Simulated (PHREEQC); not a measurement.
Predominance of As at 25 °C: total As 7e-05 mol/kgw, in an inert sodium salt; pH is set by adding NaOH or an inert acid, and the ionic strength runs from 0.0012 to 0.14 mol/kgw over the map. No CO2 enters from the air. The second axis is pe, inside the stability field of water, with full redox equilibrium. Only these solids could form: Arsenolite, As_native.  Each point names the form that holds most of the As.

All values are PHREEQC results (ion-association model, wateq4f.dat), not measurements.

Problem. Which form predominates at each of these points? (1) pH 1, pe 16 (Eh 0.95 V); (2) pH 10, pe 5 (Eh 0.30 V); (3) pH 6, pe 11 (Eh 0.65 V); (4) pH 2, pe 6 (Eh 0.35 V); (5) pH 6, pe 6 (Eh 0.35 V); (6) pH 1, pe 18 (Eh 1.06 V).

Solution. (1) H3AsO4 (aq); (2) HAsO4-2; (3) H2AsO4-; (4) H3AsO3 (aq); (5) H2AsO4-; (6) H3AsO4 (aq).

Phases and species missing from the database can't appear, and slow reactions may keep a real system off this map.
